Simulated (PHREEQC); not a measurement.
K2CO3 is added in steps, without added water, to 1 kg of water holding 0.014 mol/kgw NH4Cl, 7.4e-05 mol/kgw Na2HPO4 and 0.00038 mol/kgw KCl, at 25 °C. Oxygen alone is held at its pressure in air (log pO2 = -0.68). CO2 from the air is kept out. Solids allowed: Halite, Nahcolite, Natron. Others were left out.

Base run: PHREEQC, ion-association model, wateq4f.dat. Each further column changes one thing. The table gives pH.

```
K2CO3 added (mol)  base  diluted 100-fold with water  0.0023 mol/kgw K2SiO3 added  Na2HPO4 replaced by NaHSO4 at the same molality  no solid may form
-----------------  ----  ---------------------------  ---------------------------  -----------------------------------------------  -----------------
0                  6.82                         6.86                         8.94                                             4.18               6.82
0.00135            8.33                   (withheld)                         9.10                                             8.30               8.33
0.00225            8.57                        10.65                   (withheld)                                             8.55               8.57
0.0036             8.82                        10.76                   (withheld)                                             8.81               8.82
0.00495            9.00                        10.83                         9.43                                             8.99               9.00
0.00585            9.10                        10.87                   (withheld)                                             9.09               9.10
0.0072             9.23                        10.91                   (withheld)                                             9.23               9.23
```

Q: What belongs in the gaps?

A: 
- 0.00135, diluted 100-fold with water: 10.51
- 0.00225, 0.0023 mol/kgw K2SiO3 added: 9.19
- 0.0036, 0.0023 mol/kgw K2SiO3 added: 9.32
- 0.00585, 0.0023 mol/kgw K2SiO3 added: 9.50
- 0.0072, 0.0023 mol/kgw K2SiO3 added: 9.60

H3PO4, which wateq4f.dat lacks, is added to it with the constant of phreeqc.dat.  Solids allowed in the column '0.0023 mol/kgw K2SiO3 added': SiO2(a), Halite, Nahcolite, Natron. Solids allowed in the column 'Na2HPO4 replaced by NaHSO4 at the same molality': Halite, Mirabilite, Nahcolite, Natron.
